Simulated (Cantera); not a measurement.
## SiH2Cl2 + N2O (silicon oxide and oxynitride deposition)

Charge: 1 mol SiH2Cl2, 0.48 mol N2O.

Method: chemical equilibrium by Gibbs-energy minimisation in Cantera with the NASA 1993 tables (ideal gas, pure condensed phases). Candidate condensed phases: H2O, NH4Cl, Si, SiO2, Si2N2O, Si3N4; 47 gas species. Mutual solubility and eutectic melting of coexisting phases are not modelled. The tables' values for SiCl3 are old estimates. The tables hold silica as quartz up to 1696 K and as liquid above; real silica turns to tridymite and cristobalite and melts near 1996 K. Equilibrium is a limit: real reactors are often held back by kinetics, nucleation or transport.

Stable condensed phases:

```
T in K \ P in Pa
              5     21     85    350   1400   5900  24000 100000
   1973       A      A      A      A      A      A      A      B
   1873       A      A      A      A      A      A      B      B
   1773       A      A      A      A      A      B      B      B
   1673       A      A      A      A      B      B      B      B
   1573       A      A      C      B      B      B      B      B
   1473       A      C      B      B      B      B      B      B
   1373       B      B      B      B      B      B      B      B
   1273       B      B      B      B      B      B      B      B
   1173       B      B      B      B      B      B      B      B
   1073       B      B      B      B      B      B      B      B
    973       B      B      B      B      B      B      B      B
    873       B      B      B      B      B      B      B      B
    773       B      B      B      B      B      B      B      B
    673       B      B      B      B      B      B      B      B
```

A: gas only; B: SiO2 + Si2N2O; C: Si2N2O.
